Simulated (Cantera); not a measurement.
**Reactions in the system Cs-H-O**

Standard-state values (1 bar) from the NASA 1993 polynomials, evaluated with Cantera. Values are per mole of reaction as written; species without (g) are pure solids or liquids, kept so even where they would boil at 1 bar.

2 CsOH → H₂(g) + 2 Cs + 2 O(g)

```csv
T (K),ΔH° (kJ),ΔS° (J/K),ΔG° (kJ),log10 K,condensed phases
550,1316.8,399.2,1097.2,-104.21,"CsOH(s), Cs(l)"
600,1306.0,380.7,1077.6,-93.81,"CsOH(l), Cs(l)"
650,1304.3,378.1,1058.6,-85.07,"CsOH(l), Cs(l)"
700,1302.7,375.7,1039.7,-77.59,"CsOH(l), Cs(l)"
750,1301.0,373.4,1021.0,-71.11,"CsOH(l), Cs(l)"
800,1299.4,371.2,1002.4,-65.45,"CsOH(l), Cs(l)"
```
